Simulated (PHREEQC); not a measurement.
0.12 mol of Quartz (SiO2) reacts with 1 kg of water holding 5.6e-05 mol CO2 at 60 °C by the database's rate law, with 39 m² per mol, salt factor 1. Oxygen is held at 0.21 atm. CO2 from the air is kept out. Precipitation was switched off in this run.

Base run: PHREEQC, ion-association model, phreeqc.dat. Each further column changes one thing. The table gives dissolved Si (mol/kgw).

```json
[
 {"time (s)": "250000", "base": "1.08e-6", "surface area ten times larger": "1.06e-5", "temperature from 60 to 75 °C": "4.35e-6"},
 {"time (s)": "500000", "base": "2.15e-6", "surface area ten times larger": "2.08e-5", "temperature from 60 to 75 °C": "8.65e-6"},
 {"time (s)": "1000000", "base": "4.28e-6", "surface area ten times larger": "4.02e-5", "temperature from 60 to 75 °C": "1.71e-5"},
 {"time (s)": "1250000", "base": "5.34e-6", "surface area ten times larger": "4.93e-5", "temperature from 60 to 75 °C": "2.13e-5"},
 {"time (s)": "1500000", "base": "6.39e-6", "surface area ten times larger": "5.82e-5", "temperature from 60 to 75 °C": "2.54e-5"},
 {"time (s)": "2000000", "base": "8.49e-6", "surface area ten times larger": "7.50e-5", "temperature from 60 to 75 °C": "3.36e-5"},
 {"time (s)": "2250000", "base": "9.54e-6", "surface area ten times larger": "8.29e-5", "temperature from 60 to 75 °C": "3.76e-5"},
 {"time (s)": "2750000", "base": "1.16e-5", "surface area ten times larger": "9.80e-5", "temperature from 60 to 75 °C": "4.55e-5"},
 {"time (s)": "3000000", "base": "1.27e-5", "surface area ten times larger": "0.000105", "temperature from 60 to 75 °C": "4.94e-5"},
 {"time (s)": "3250000", "base": "1.37e-5", "surface area ten times larger": "0.000112", "temperature from 60 to 75 °C": "5.33e-5"},
 {"time (s)": "3750000", "base": "1.57e-5", "surface area ten times larger": "0.000125", "temperature from 60 to 75 °C": "6.09e-5"},
 {"time (s)": "4000000", "base": "1.68e-5", "surface area ten times larger": "0.000131", "temperature from 60 to 75 °C": "6.47e-5"}
]
```

At this temperature some constants are extrapolated from 25 °C, and those without enthalpy data are left unchanged.
